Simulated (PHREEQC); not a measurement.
PHREEQC input (ion-association model, phreeqc.dat):

```
SOLUTION 1
  temp 20
  units mmol/kgw
  pH 7 charge
  P 22
  Na 22
  S(6) 0.19
  Si 0.71
  C(4) 1 CO2(g) -3.4
END
```

Output (species under 1e-08 mol/kgw left out):

```
Initial solution 1.

-----------------------------Solution composition------------------------------

	Elements           Molality       Moles

	C(4)              1.558e-05   1.558e-05  Equilibrium with CO2(g)
	Na                2.200e-02   2.200e-02
	P                 2.200e-02   2.200e-02
	S(6)              1.900e-04   1.900e-04
	Si                7.100e-04   7.100e-04

----------------------------Description of solution----------------------------

                                       pH  =   3.972      Charge balance
                                       pe  =   4.000
    Specific Conductance (µS/cm,  20°C)  = 1495
                        Density (g/cm³)  =   1.00018
                               Volume (L)  =   1.00255
                        Activity of water  =   0.999
                 Ionic strength (mol/kgw)  =   2.231e-02
                       Mass of water (kg)  =   1.000e+00
                 Total alkalinity (eq/kg)  =  -3.800e-04
                       Total CO2 (mol/kg)  =   1.558e-05
                       Temperature (°C)  =  20.00
                  Electrical balance (eq)  =   4.943e-16
 Percent error, 100*(Cat-|An|)/(Cat+|An|)  =   0.00
                               Iterations  =  11
                                  Total H  = 1.110597e+02
                                  Total O  = 5.559785e+01

----------------------------Distribution of species----------------------------

                                               Log       Log       Log    mole V
   Species          Molality    Activity  Molality  Activity     Gamma  cm³/mol

   H+              1.203e-04   1.066e-04    -3.920    -3.972    -0.052      0.00
   H2O             5.551e+01   9.992e-01     1.744    -0.000     0.000     18.05
C(4)          1.558e-05
   CO2             1.551e-05   1.559e-05    -4.809    -4.807     0.002     34.19
   HCO3-           6.963e-08   6.068e-08    -7.157    -7.217    -0.060     24.44
Na            2.200e-02
   Na+             2.199e-02   1.910e-02    -1.658    -1.719    -0.061     -1.59
   NaSO4-          1.081e-05   9.421e-06    -4.966    -5.026    -0.060     14.88
   NaHPO4-         4.576e-07   3.988e-07    -6.339    -6.399    -0.060     35.12
P             2.200e-02
   H2PO4-          2.170e-02   1.891e-02    -1.663    -1.723    -0.060     33.45
   H3PO4           2.779e-04   2.793e-04    -3.556    -3.554     0.002     47.12
   HPO4-2          1.873e-05   1.071e-05    -4.728    -4.970    -0.243      7.28
   NaHPO4-         4.576e-07   3.988e-07    -6.339    -6.399    -0.060     35.12
S(6)          1.900e-04
   SO4-2           1.781e-04   1.016e-04    -3.749    -3.993    -0.244     14.22
   NaSO4-          1.081e-05   9.421e-06    -4.966    -5.026    -0.060     14.88
   HSO4-           1.092e-06   9.464e-07    -5.962    -6.024    -0.062     40.01
Si            7.100e-04
   H4SiO4          7.100e-04   7.137e-04    -3.149    -3.147     0.002     52.53

------------------------------Saturation indices-------------------------------

  Phase               SI** log IAP   log K(293 K,   1 atm)

  Chalcedony        0.46     -3.15   -3.61  SiO2
  CO2(g)           -3.40     -4.81   -1.41  CO2	 Pressure   0.0 atm, phi 1.000
  H2(g)           -15.98    -19.07   -3.09  H2
  H2O(g)           -1.63     -0.00    1.63  H2O
  O2(g)           -53.02    -55.88   -2.85  O2
  Quartz            0.91     -3.15   -4.06  SiO2
  SiO2(a)          -0.39     -3.15   -2.75  SiO2

**For a gas, SI = log10(fugacity). Fugacity = pressure * phi / 1 atm.
  For ideal gases, phi = 1.
```

Precipitation was switched off in this run. Examples of supersaturated solids here: Quartz (slow to form), Chalcedony (slow to form). Others may be too. Species that the database lacks are ignored. Rows of some solids may be left out of the saturation table. The pe isn't typed and stays at its default of 4, so the indices of metals, sulfur and redox gases mean little.
